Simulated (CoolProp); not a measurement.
A single-stage vapour-compression cycle with R1234ze(E): evaporating at 239.15 K (dew point), condensing at 288.15 K (bubble point), superheat 2 K, subcooling 5 K, compressor efficiency 0.85, no pressure losses. Each further row changes one setting.

Model: reference Helmholtz-energy equation of state, Thol 2016, in CoolProp.

```csv
case,cooling COP,pressure ratio,discharge temperature (K),refrigerating effect (kJ/kg),volumetric capacity (kJ/m³)
as stated,3.47,7.26,299.2,148,434
evaporating temperature 244.15 K,4.04,[?],297.5,152,560
condensing temperature 283.15 K,3.98,6.15,[?],155,454
subcooling 10 K,3.63,7.26,299.2,155,454
superheat 12 K,3.50,7.26,[?],157,438
compressor efficiency 0.75,3.06,7.26,[?],148,434
```

Problem. Complete the blanks.

Solution. 
- evaporating temperature 244.15 K, pressure ratio: 5.68
- condensing temperature 283.15 K, discharge temperature (K): 293.9
- superheat 12 K, discharge temperature (K): 309.7
- compressor efficiency 0.75, discharge temperature (K): 305.2
